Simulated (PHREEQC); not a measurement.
PHREEQC input (ion-association model, phreeqc.dat):

```
SOLUTION 1
  temp 20
  units mg/L
  pH 4.14
  pe 13
  Na 2380
  K 408
  Ca 21
  Mg 263
  Cl 1650 charge
  S(6) 4370 as SO4
  B 0.675
END
```

Output (species under 1e-08 mol/kgw left out):

```
Initial solution 1.

-----------------------------Solution composition------------------------------

	Elements           Molality       Moles

	B                 6.302e-05   6.302e-05
	Ca                5.288e-04   5.288e-04
	Cl                4.626e-02   4.626e-02  Charge balance
	K                 1.053e-02   1.053e-02
	Mg                1.092e-02   1.092e-02
	Na                1.045e-01   1.045e-01
	S(6)              4.591e-02   4.591e-02

----------------------------Description of solution----------------------------

                                       pH  =   4.140
                                       pe  =  13.000
    Specific Conductance (µS/cm,  20°C)  = 10309
                        Density (g/cm³)  =   1.00598
                               Volume (L)  =   1.00315
                        Activity of water  =   0.996
                 Ionic strength (mol/kgw)  =   1.631e-01
                       Mass of water (kg)  =   1.000e+00
                 Total alkalinity (eq/kg)  =  -1.823e-04
                       Temperature (°C)  =  20.00
                  Electrical balance (eq)  =  -2.248e-15
 Percent error, 100*(Cat-|An|)/(Cat+|An|)  =  -0.00
                               Iterations  =   9
                                  Total H  = 1.110128e+02
                                  Total O  = 5.569004e+01

----------------------------Distribution of species----------------------------

                                               Log       Log       Log    mole V
   Species          Molality    Activity  Molality  Activity     Gamma  cm³/mol

   H+              8.979e-05   7.244e-05    -4.047    -4.140    -0.093      0.00
   H2O             5.551e+01   9.965e-01     1.744    -0.002     0.000     18.05
B             6.302e-05
   H3BO3           6.301e-05   6.543e-05    -4.201    -4.184     0.016     38.83
Ca            5.288e-04
   Ca+2            3.254e-04   1.116e-04    -3.488    -3.952    -0.465    -17.38
   CaSO4           2.032e-04   2.110e-04    -3.692    -3.676     0.016      7.30
   CaHSO4+         1.239e-07   9.382e-08    -6.907    -7.028    -0.121     (0)
Cl            4.626e-02
   Cl-             4.626e-02   3.389e-02    -1.335    -1.470    -0.135     18.24
K             1.053e-02
   K+              9.858e-03   7.189e-03    -2.006    -2.143    -0.137      9.13
   KSO4-           6.718e-04   5.106e-04    -3.173    -3.292    -0.119     34.30
Mg            1.092e-02
   Mg+2            6.085e-03   2.208e-03    -2.216    -2.656    -0.440    -20.84
   MgSO4           4.832e-03   5.017e-03    -2.316    -2.300     0.016      5.63
Na            1.045e-01
   Na+             9.916e-02   7.535e-02    -1.004    -1.123    -0.119     -1.25
   NaSO4-          5.315e-03   4.040e-03    -2.275    -2.394    -0.119     17.21
S(6)          4.591e-02
   SO4-2           3.479e-02   1.105e-02    -1.458    -1.957    -0.498     15.14
   NaSO4-          5.315e-03   4.040e-03    -2.275    -2.394    -0.119     17.21
   MgSO4           4.832e-03   5.017e-03    -2.316    -2.300     0.016      5.63
   KSO4-           6.718e-04   5.106e-04    -3.173    -3.292    -0.119     34.30
   CaSO4           2.032e-04   2.110e-04    -3.692    -3.676     0.016      7.30
   HSO4-           9.234e-05   6.993e-05    -4.035    -4.155    -0.121     40.23
   CaHSO4+         1.239e-07   9.382e-08    -6.907    -7.028    -0.121     (0)

------------------------------Saturation indices-------------------------------

  Phase               SI** log IAP   log K(293 K,   1 atm)

  Gypsum           -1.33     -5.91   -4.58  CaSO4:2H2O
  H2(g)           -34.32    -37.41   -3.09  H2
  H2O(g)           -1.64     -0.00    1.63  H2O
  Halite           -4.16     -2.59    1.57  NaCl
  O2(g)           -16.35    -19.21   -2.85  O2
  Sylvite          -4.49     -3.61    0.87  KCl

**For a gas, SI = log10(fugacity). Fugacity = pressure * phi / 1 atm.
  For ideal gases, phi = 1.
```

No solid was allowed to form. Species that the database lacks are ignored. Rows of some solids may be left out of the saturation table.
